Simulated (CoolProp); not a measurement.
A simple Rankine cycle with R1234ze(E): condensing at 326.15 K, boiler at 2.99 MPa, turbine inlet 374.5 K, turbine efficiency 0.9, pump efficiency 0.6, no recuperator. Each further row changes one setting.

The numbers come from the reference Helmholtz-energy equation of state, Thol 2016 in CoolProp.

| case | thermal efficiency (%) | net work (kJ/kg) | heat in (kJ/kg) | turbine exit temperature (K) | volume ratio over the turbine |
|---|---|---|---|---|---|
| as stated | … | … | 155 | 326.2 | 3.54 |
| turbine inlet 394.5 K | 8.5 | … | … | 353.6 | … |
| condensing temperature 318.15 K | 9.4 | 15.6 | 166 | … | … |
| boiler pressure 2.09 MPa | 6.0 | … | 179 | 349.4 | 2.07 |
| turbine efficiency 0.8 | 6.9 | 10.7 | 155 | 327.1 | 3.58 |

Q: Some entries are withheld; supply them.

A: 
- as stated, thermal efficiency (%): 8.0
- as stated, net work (kJ/kg): 12.4
- turbine inlet 394.5 K, net work (kJ/kg): 16.1
- turbine inlet 394.5 K, heat in (kJ/kg): 189
- turbine inlet 394.5 K, volume ratio over the turbine: 3.11
- condensing temperature 318.15 K, turbine exit temperature (K): 318.4
- condensing temperature 318.15 K, volume ratio over the turbine: 4.42
- boiler pressure 2.09 MPa, net work (kJ/kg): 10.8

The expansion ends wet for: as stated.
